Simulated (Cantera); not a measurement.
Mixture: 5.14 % C2H4, 19.8 % O2, 75.1 % N2, equivalence ratio 0.78, at 100000 Pa, adiabatic and at constant pressure. Ignition delay is the time to a rise of 400 K.

Cantera simulation using GRI-Mech 3.0 (53 species, 325 reactions); the numbers are that mechanism's predictions, not measurements. GRI-Mech 3.0 was tuned for natural gas; its chemistry of ethylene as a main component is partial and can be far from experiment.

**Question.** Predict: delay at 1075 K; delay at 1150 K; delay at 1225 K; delay at 1300 K; delay at 1375 K; delay at 1450 K; apparent activation energy between 1300 and 1450 K.

**Answer.** 
| Quantity | Value |
|---|---|
| delay at 1075 K | 13.2 ms |
| delay at 1150 K | 1.34 ms |
| delay at 1225 K | 0.250 ms |
| delay at 1300 K | 0.110 ms |
| delay at 1375 K | 65.5 µs |
| delay at 1450 K | 44.2 µs |
| apparent activation energy between 1300 and 1450 K | 96 kJ/mol |
